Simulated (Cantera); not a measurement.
A Cantera script and what it prints.

```python
import numpy as np
import cantera as ct

gas_names = """
    C CCL CCLF3 CCL2 CCL2F2 CCL3 CCL3F CCL4 CF CF2 CF3 CF4 CH CHCL CHCLF2 CHCL2F CHCL3 CHF3 CH2 CH2CLF
    CH2CL2 CH2F2 CH3 CH3CL CH3F CH4 C2 C2CL2 C2CL4 C2CL6 C2F2 C2F4 C2H C2HCL C2HF C2H2,acetylene
    C2H2,vinylidene C2H3,vinyl C2H4 C2H5 C2H6 C3 C3H3,propargyl C3H4,allene C3H4,propyne C3H4,cyclo-
    C3H5,allyl C3H6,propylene C3H6,cyclo- C3H7,n-propyl C3H7,i-propyl C3H8 C4 C4H2 C4H4,1,3-cyclo-
    C4H6,butadiene C4H6,2-butyne C4H6,cyclo- C4H8,1-butene C4H8,cis2-buten C4H8,tr2-butene
    C4H8,isobutene C4H8,cyclo- C4H9,n-butyl C4H9,i-butyl C4H9,s-butyl C4H9,t-butyl C4H10,isobutane
    C4H10,n-butane C5 C5H6,1,3cyclo- C5H8,cyclo- C5H10,1-pentene C5H10,cyclo- C5H11,pentyl
    C5H11,t-pentyl C5H12,n-pentane C5H12,i-pentane CH3C(CH3)2CH3 C6H2 C6H5,phenyl C6H6 C6H10,cyclo-
    C6H12,1-hexene C6H12,cyclo- C6H13,n-hexyl C7H7,benzyl C7H8 C7H14,1-heptene C7H15,n-heptyl
    C7H16,n-heptane C8H8,styrene C8H10,ethylbenz C8H16,1-octene C8H17,n-octyl C8H18,isooctane
    C8H18,n-octane C9H19,n-nonyl C10H8,naphthale C10H21,n-decyl C12H9,o-bipheny C12H10,bipheny CL CLF
    CLF3 CL2 F F2 H HCL HF H2 H2F2 H3F3 H4F4 H5F5 H6F6 H7F7
""".split()
cond_names = """
    C(gr) C6H6(L) C7H8(L) C8H18(L),n-octa
""".split()


def load(file, names, dense=False):
    # The tables refer to 1 bar. Condensed volumes are neglected.
    table = {s.name: s for s in ct.Species.list_from_file(file)}
    out = []
    for n in names:
        d = dict(table[n].input_data)
        d["thermo"] = dict(d["thermo"], **{"reference-pressure": 1e5})
        if dense:
            d["equation-of-state"] = {"model": "constant-volume", "density": "1e6 g/cm^3"}
        out.append(ct.Species.from_dict(d))
    return out


gas = ct.Solution(thermo="ideal-gas", species=load("nasa_gas.yaml", gas_names))
cond = {s.name: ct.Solution(thermo="fixed-stoichiometry", species=[s], name=s.name)
        for s in load("nasa_condensed.yaml", cond_names, dense=True)}
atoms = {
    'CH2F2': {'C': 1, 'H': 2, 'F': 2},
    'CH4': {'C': 1, 'H': 4},
    'HCl': {'H': 1, 'CL': 1},
}
top_T = {'C(gr)': 4500}  # K; cautious upper limits of use, not melting points


def equilibrate(T, P, feed):
    n = {}
    for name, mol in feed.items():
        for a, k in atoms[name].items():
            n[a] = n.get(a, 0.0) + k * mol
    gas.TPX = T, P, n
    mass = sum(n.values()) * gas.mean_molecular_weight
    gas.equilibrate("TP")
    valid = [c for c in cond.values() if c.min_temp <= T <= top_T.get(c.name, c.max_temp)]
    mix = ct.Mixture([(gas, mass / gas.mean_molecular_weight)] + [(c, 0.0) for c in valid])
    mix.T, mix.P = T, P
    mix.equilibrate("TP", solver="vcs", rtol=1e-11, max_steps=5000)
    return mix


results = []
feed = {'CH2F2': 1, 'CH4': 1.5, 'HCl': 0.3}  # mol
T = 2300  # K
P = 6.4  # Pa
mix = equilibrate(T, P, feed)
results.append((T, P, feed, dict(zip(mix.species_names, mix.species_moles))))
print(gas.report(threshold=1e-05))
for i in range(1, mix.n_phases):
    print(f"{mix.phase(i).name:16s} {mix.phase_moles(i):12.5e} mol")
```

It prints:

```
       temperature   2300 K
          pressure   6.4 Pa
           density   2.6456e-06 kg/m^3
  mean mol. weight   7.9049 kg/kmol
   phase of matter   gas

                          1 kg             1 kmol
                     ---------------   ---------------
          enthalpy        1.1377e+07        8.9931e+07  J
   internal energy        8.9575e+06        7.0808e+07  J
           entropy             35215        2.7837e+05  J/K
    Gibbs function       -6.9618e+07       -5.5033e+08  J
 heat capacity c_p            3471.3             27441  J/K
 heat capacity c_v            2419.5             19126  J/K

                      mass frac. Y      mole frac. X     chem. pot. / RT
                     ---------------   ---------------   ---------------
                 C        0.00019861        0.00013071           -3.0721
                CF         6.176e-05        1.5744e-05           -37.715
                C2        7.0536e-05        2.3211e-05           -6.1442
               C2H        0.00031276        9.8776e-05           -21.811
    C2H2,acetylene          0.002491        0.00075623           -37.479
                C3         0.0011911        0.00026131           -9.2163
                CL           0.12553          0.027993           -29.908
                 F         0.0022703        0.00094465           -34.643
                 H           0.06453           0.50605           -15.667
               HCL          0.061999          0.013443           -45.576
                HF           0.69669           0.27528            -50.31
                H2           0.04463             0.175           -31.334
     [ +106 minor]        1.8416e-05        3.6604e-06

C(gr)             2.48048e+00 mol
```

Cantera equilibrium calculation (NASA polynomials, part measured and part estimated; ideal gas, pure solids and liquids).
